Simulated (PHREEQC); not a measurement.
TMAH is added in steps, without added water, to 1 kg of water holding 0.014 mol HF, 0.00032 mol CsF, 1.3e-06 mol H4SiO4 and 0.25 mol H2SO4, at 25 °C. Oxygen alone is held at its pressure in air (log pO2 = -0.68). CO2 from the air is kept out. No solid was allowed to form.

Base run: PHREEQC, ion-association model, wateq4f.dat. Each further column changes one thing. The table gives pH.

```csv
TMAH added (mol),base,metal-ligand complexes left out,Debye-Hückel limiting law,all activity coefficients set to 1,Davies equation for every ion
0,0.66,0.66,0.80,0.59,0.69
0.042,0.73,0.73,0.85,0.66,0.75
0.084,0.80,0.80,0.90,0.75,0.83
0.126,0.88,0.88,0.96,0.85,[?]
0.168,0.97,0.97,1.02,[?],1.01
0.21,1.08,1.08,1.08,1.15,1.12
0.252,1.20,1.20,1.16,1.35,1.25
0.308,1.39,1.39,1.28,1.66,1.45
0.35,1.55,1.55,1.40,1.90,1.63
0.392,1.75,1.75,1.55,2.15,1.85
0.434,2.00,2.00,[?],2.45,2.13
0.476,2.44,2.44,2.17,[?],2.58
0.518,11.38,11.38,[?],[?],11.48
0.56,12.44,12.44,12.21,[?],12.55
```

Problem. What belongs in the gaps?

Solution. 
- 0.126, Davies equation for every ion: 0.91
- 0.168, all activity coefficients set to 1: 0.98
- 0.434, Debye-Hückel limiting law: 1.76
- 0.476, all activity coefficients set to 1: 2.90
- 0.518, Debye-Hückel limiting law: 11.16
- 0.518, all activity coefficients set to 1: 11.60
- 0.56, all activity coefficients set to 1: 12.66

The ionic strength passes 0.7 mol/kgw, the rough limit of the ion-association models, in part of: base; metal-ligand complexes left out; Debye-Hückel limiting law; all activity coefficients set to 1; Davies equation for every ion. (CH3)4N+ isn't in the database: it is added as a free cation with an ion size of 4 Å. wateq4f.dat counts part of the HF as a dimer, H2F2, which phreeqc.dat doesn't know; its constant is uncertain. SiF6-2 is the database's only silicon fluoride.
